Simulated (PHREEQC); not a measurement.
Solution A (4.3 mmol/kgw PbCl2, 2.9 mmol/kgw HNO3 and 0.031 mmol/kgw Cu(NO3)2) is mixed with solution B (0.26 mol/kgw H2SO4, 0.01 mol/kgw NiSO4 and 4.4e-05 mol/kgw Fe2(SO4)3) at 65 °C; shares are by mass of water, 1 kg in all. Oxygen alone is held at its pressure in air (log pO2 = -0.68). The system is closed to CO2. Solids allowed: Goethite, Tenorite, Brochantite, Antlerite, Atacamite, Cu2(OH)3NO3, Litharge, Anglesite, Cotunnite, Laurionite, Larnakite, Ni(OH)2, Ni4(OH)6SO4, Chalcanthite, Morenosite. Others were left out.

Computed with PHREEQC (ion-association model, wateq4f.dat).

### Question
Predict pH, Anglesite (mol), S in solution (mol/kgw) at share of solution B = 0.05, 0.65, 0.85.

### Answer
```
share of solution B    pH  Anglesite (mol)  S in solution (mol/kgw)
-------------------  ----  ---------------  -----------------------
0.05                 1.72          0.00401                  0.00949
0.65                 0.86          0.00146                    0.174
0.85                 0.75         0.000601                    0.229
```

Constants without temperature data keep their 25 °C values here.
